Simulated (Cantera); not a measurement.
Standard-state values (1 bar) from the NASA 1993 polynomials, evaluated with Cantera. Values are per mole of reaction as written; species without (g) are pure solids or liquids, kept so even where they would boil at 1 bar. VO: taken at fixed stoichiometry.

Q: Between 300 and 2523 K, where is each reaction favourable under standard conditions?
- 1.333 Cr + O2(g) = 0.6667 Cr2O3
- 2 Si + O2(g) = 2 SiO(g)
- 2 V + O2(g) = 2 VO

A: 
- 1.333 Cr + O2(g) = 0.6667 Cr2O3: ΔG° is -702 kJ at 300 K and -316 kJ at 2523 K; it stays negative (K > 1). ΔH° is -781 kJ and ΔS° -184 J/K at 2523 K.
- 2 Si + O2(g) = 2 SiO(g): ΔG° is -255 kJ at 300 K and -560 kJ at 2523 K; it stays negative (K > 1). ΔH° is -339 kJ and ΔS° 88 J/K at 2523 K.
- 2 V + O2(g) = 2 VO: ΔG° is -808 kJ at 300 K and -481 kJ at 2523 K; it stays negative (K > 1). ΔH° is -756 kJ and ΔS° -109 J/K at 2523 K.
